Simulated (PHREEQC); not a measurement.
0.19 g of hydrous ferric oxide (600 m²/g; 0.2 weak and 0.005 strong sites per Fe, Dzombak-Morel constants, diffuse double layer) in 1 kg of water with 0.001 mol/kgw of an inert sodium salt and 0.3 mmol/kgw CaCl2 and 0.0033 mmol/kgw NaAsO2, at 25 °C; the pH is set by adding NaOH or the inert anion's acid. No oxygen is let in. No CO2 enters from the air. Nothing may precipitate in this run.

Base run: PHREEQC, ion-association model, wateq4f.dat. Each further column changes one thing. The table gives As sorbed (%).

```json
[
 {"pH": "4", "base": "98.4", "no electrostatic term (-no_edl)": "5.3", "background salt from 0.001 to 0.0001 mol/kgw": "98.6", "oxide from 0.19 to 0.95 g/kgw": "99.7"},
 {"pH": "4.5", "base": "98.6", "no electrostatic term (-no_edl)": "15.1", "background salt from 0.001 to 0.0001 mol/kgw": "98.7", "oxide from 0.19 to 0.95 g/kgw": "99.7"},
 {"pH": "5", "base": "98.7", "no electrostatic term (-no_edl)": "…", "background salt from 0.001 to 0.0001 mol/kgw": "98.8", "oxide from 0.19 to 0.95 g/kgw": "99.7"},
 {"pH": "5.5", "base": "98.8", "no electrostatic term (-no_edl)": "63.5", "background salt from 0.001 to 0.0001 mol/kgw": "98.8", "oxide from 0.19 to 0.95 g/kgw": "99.8"},
 {"pH": "6", "base": "98.8", "no electrostatic term (-no_edl)": "…", "background salt from 0.001 to 0.0001 mol/kgw": "98.8", "oxide from 0.19 to 0.95 g/kgw": "99.8"},
 {"pH": "6.5", "base": "98.8", "no electrostatic term (-no_edl)": "93.8", "background salt from 0.001 to 0.0001 mol/kgw": "98.8", "oxide from 0.19 to 0.95 g/kgw": "99.8"},
 {"pH": "7", "base": "98.8", "no electrostatic term (-no_edl)": "97.3", "background salt from 0.001 to 0.0001 mol/kgw": "98.8", "oxide from 0.19 to 0.95 g/kgw": "99.8"},
 {"pH": "7.5", "base": "98.8", "no electrostatic term (-no_edl)": "98.5", "background salt from 0.001 to 0.0001 mol/kgw": "98.8", "oxide from 0.19 to 0.95 g/kgw": "99.8"},
 {"pH": "8", "base": "98.7", "no electrostatic term (-no_edl)": "98.7", "background salt from 0.001 to 0.0001 mol/kgw": "98.7", "oxide from 0.19 to 0.95 g/kgw": "99.7"},
 {"pH": "8.5", "base": "98.3", "no electrostatic term (-no_edl)": "98.3", "background salt from 0.001 to 0.0001 mol/kgw": "98.3", "oxide from 0.19 to 0.95 g/kgw": "99.7"},
 {"pH": "9", "base": "96.8", "no electrostatic term (-no_edl)": "…", "background salt from 0.001 to 0.0001 mol/kgw": "96.7", "oxide from 0.19 to 0.95 g/kgw": "…"},
 {"pH": "9.5", "base": "89.4", "no electrostatic term (-no_edl)": "85.5", "background salt from 0.001 to 0.0001 mol/kgw": "89.4", "oxide from 0.19 to 0.95 g/kgw": "…"},
 {"pH": "10", "base": "59.5", "no electrostatic term (-no_edl)": "…", "background salt from 0.001 to 0.0001 mol/kgw": "59.4", "oxide from 0.19 to 0.95 g/kgw": "…"}
]
```

Q: What belongs in the gaps?

A: 
- 5, no electrostatic term (-no_edl): 35.8
- 6, no electrostatic term (-no_edl): 84.2
- 9, no electrostatic term (-no_edl): 96.2
- 9, oxide from 0.19 to 0.95 g/kgw: 99.5
- 9.5, oxide from 0.19 to 0.95 g/kgw: 99.0
- 10, no electrostatic term (-no_edl): 47.0
- 10, oxide from 0.19 to 0.95 g/kgw: 97.5
